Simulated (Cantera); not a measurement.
Cantera run, input and output.

```python
import numpy as np
import cantera as ct

gas = ct.Solution("gri30.yaml")
gas.TPX = 1475, 230000, {'C2H4': 0.025, 'O2': 0.015, 'N2': 1}
reactor = ct.IdealGasConstPressureReactor(gas, energy="off", clone=False)
net = ct.ReactorNet([reactor])
net.rtol, net.atol = 1e-08, 1e-18
show = ['C2H4', 'O2', 'HO2', 'CH3', 'H', 'CH2CO']
times = np.geomspace(2e-06, 2, 14)

steps = ct.SolutionArray(gas, extra=["t"])
rows = []
print(f"{'t/s':>10s}{'T/K':>9s}{'P/Pa':>11s}" + "".join(f"{s:>11s}" for s in show))
for t in times:
    while net.time < t:
        t_next = net.step()
        steps.append(gas.state, t=t_next)
    rows.append([np.interp(t, steps.t, y) for y in (steps.T, steps.P, *steps(*show).X.T)])
    print(f"{t:10.3e}{rows[-1][0]:9.1f}{rows[-1][1]:11.4g}" + "".join(f"{x:11.3e}" for x in rows[-1][2:]))
rate = np.gradient(steps.T, steps.t)
print("integrator steps:", len(steps.t))
if steps.T.max() > steps.T[0] + 200:
    print(f"time of steepest temperature rise: {steps.t[rate.argmax()]:.4e} s")
gas.TPX = 1475, 230000, {'C2H4': 0.025, 'O2': 0.015, 'N2': 1}
gas.equilibrate("TP")
print(f"equilibrium (TP): T = {gas.T:.1f} K  " + "  ".join(f"{s} {gas[s].X[0]:.3e}" for s in show))
```

Result:

```
       t/s      T/K       P/Pa       C2H4         O2        HO2        CH3          H      CH2CO
 2.000e-06   1475.0    2.3e+05  2.404e-02  1.442e-02  2.109e-10  3.319e-10  1.201e-09  5.591e-10
 5.789e-06   1475.0    2.3e+05  2.404e-02  1.442e-02  2.611e-09  4.164e-09  6.179e-09  6.810e-09
 1.675e-05   1475.0    2.3e+05  2.403e-02  1.442e-02  9.324e-08  1.482e-07  1.357e-07  2.435e-07
 4.849e-05   1475.0    2.3e+05  2.178e-02  1.321e-02  6.658e-05  2.890e-04  2.211e-04  6.054e-04
 1.403e-04   1475.0    2.3e+05  9.632e-03  4.818e-03  8.299e-06  2.329e-04  8.073e-05  1.362e-03
 4.062e-04   1475.0    2.3e+05  5.608e-03  2.321e-03  1.767e-06  1.103e-04  3.692e-05  7.054e-04
 1.176e-03   1475.0    2.3e+05  2.893e-03  1.130e-03  4.790e-07  5.344e-05  1.891e-05  2.878e-04
 3.403e-03   1475.0    2.3e+05  1.220e-03  5.427e-04  1.432e-07  2.640e-05  9.599e-06  1.004e-04
 9.848e-03   1475.0    2.3e+05  4.671e-04  2.380e-04  4.060e-08  1.335e-05  4.846e-06  3.239e-05
 2.850e-02   1475.0    2.3e+05  2.535e-04  8.282e-05  9.016e-09  6.825e-06  2.454e-06  9.095e-06
 8.249e-02   1475.0    2.3e+05  2.188e-04  1.719e-05  1.297e-09  4.049e-06  1.456e-06  2.204e-06
 2.388e-01   1475.0    2.3e+05  2.176e-04  6.624e-07  4.457e-11  3.358e-06  1.236e-06  9.576e-07
 6.910e-01   1475.0    2.3e+05  2.228e-04  7.875e-11  5.402e-15  3.175e-06  1.248e-06  8.640e-07
 2.000e+00   1475.0    2.3e+05  2.324e-04  1.038e-14  1.407e-17  2.849e-06  1.292e-06  7.776e-07
integrator steps: 2037
equilibrium (TP): T = 1475.0 K  C2H4 3.423e-05  O2 2.881e-24  HO2 1.177e-27  CH3 5.414e-07  H 1.637e-06  CH2CO 6.981e-09
```

Computed with Cantera and GRI-Mech 3.0 (53 species, 325 reactions). GRI-Mech 3.0 was tuned for natural gas; its chemistry of ethylene as a main component is partial and can be far from experiment. GRI-Mech 3.0 stops at C3 and has no aromatics, soot or wall deposition, so with more carbon than oxygen in the feed, carbon stays in small species such as C2H2 where larger ones or solid carbon would form.
